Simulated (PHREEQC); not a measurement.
PHREEQC input (ion-association model, phreeqc.dat):

```
SOLUTION 1
  temp 75
  units mol/kgw
  pH 7 charge
  Br 0.19
  Cl 0.0292
  Al 0.0034
  K 0.019
END
```

Output (species under 1e-10 mol/kgw left out):

```
Initial solution 1.

-----------------------------Solution composition------------------------------

	Elements           Molality       Moles

	Al                3.400e-03   3.400e-03
	Br                1.900e-01   1.900e-01
	Cl                2.920e-02   2.920e-02
	K                 1.900e-02   1.900e-02

----------------------------Description of solution----------------------------

                                       pH  =   0.831      Charge balance
                                       pe  =   4.000
    Specific Conductance (µS/cm,  75°C)  = 151877
                        Density (g/cm³)  =   0.98644
                               Volume (L)  =   1.03123
                        Activity of water  =   0.993
                 Ionic strength (mol/kgw)  =   2.294e-01
                       Mass of water (kg)  =   1.000e+00
                 Total alkalinity (eq/kg)  =  -1.900e-01
                       Temperature (°C)  =  75.00
                  Electrical balance (eq)  =   3.661e-14
 Percent error, 100*(Cat-|An|)/(Cat+|An|)  =   0.00
                               Iterations  =  15
                                  Total H  = 1.112024e+02
                                  Total O  = 5.550622e+01

----------------------------Distribution of species----------------------------

                                               Log       Log       Log    mole V
   Species          Molality    Activity  Molality  Activity     Gamma  cm³/mol

   H+              1.900e-01   1.474e-01    -0.721    -0.831    -0.110      0.00
   H2O             5.551e+01   9.927e-01     1.744    -0.003     0.000     18.48
Al            3.400e-03
   Al+3            3.398e-03   3.464e-04    -2.469    -3.460    -0.992    -43.98
   AlOH+2          1.672e-06   4.422e-07    -5.777    -6.354    -0.578    -28.70
   Al(OH)2+        8.501e-10   6.096e-10    -9.071    -9.215    -0.144     (0)
Br            1.900e-01
   Br-             1.900e-01   1.249e-01    -0.721    -0.903    -0.182     25.45
Cl            2.920e-02
   Cl-             2.920e-02   1.990e-02    -1.535    -1.701    -0.167     18.22
K             1.900e-02
   K+              1.900e-02   1.287e-02    -1.721    -1.891    -0.169     10.36

------------------------------Saturation indices-------------------------------

  Phase               SI** log IAP   log K(348 K,   1 atm)

  Al(OH)3(a)       -8.99     -0.98    8.01  Al(OH)3
  Gibbsite         -6.69     -0.98    5.71  Al(OH)3
  H2(g)            -9.87    -13.00   -3.13  H2
  H2O(g)           -0.43     -0.00    0.42  H2O
  O2(g)           -49.47    -52.57   -3.10  O2
  Sylvite          -4.71     -3.59    1.11  KCl

**For a gas, SI = log10(fugacity). Fugacity = pressure * phi / 1 atm.
  For ideal gases, phi = 1.
```

No solid was allowed to form. Away from 25 °C the constants follow the database's enthalpies or fits; those with neither stay at their 25 °C values. Rows of some solids may be left out of the saturation table. The pe isn't typed and stays at its default of 4, so the indices of metals, sulfur and redox gases mean little. Solids whose constants lack an enthalpy keep their 25 °C log K in the table.
